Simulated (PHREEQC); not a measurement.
Synthetic water in mg/L, 25 °C, pH 5.89, pe 11: Na 0.0608; K 0.000328; Ca 0.121; Mg 0.0233; Cl 0.162; S(6) as SO4 0.106; Alkalinity as HCO3 0.247; Pb 0.00196; Cd 0.0252; Li 0.00106; Ba 0.000769.

Valence states are taken as typed.

All values are PHREEQC results (ion-association model, phreeqc.dat), not measurements.

Question: Give the saturation index SI = log(IAP/K) of Barite (BaSO4), Otavite (CdCO3), Cerussite (PbCO3), Pb(OH)2 (Pb(OH)2), before anything precipitates. Which could form?

Answer: Barite -4.38; Otavite -4.27; Cerussite -4.63; Pb(OH)2 -4.41. All of them are undersaturated. (pH 5.89.)
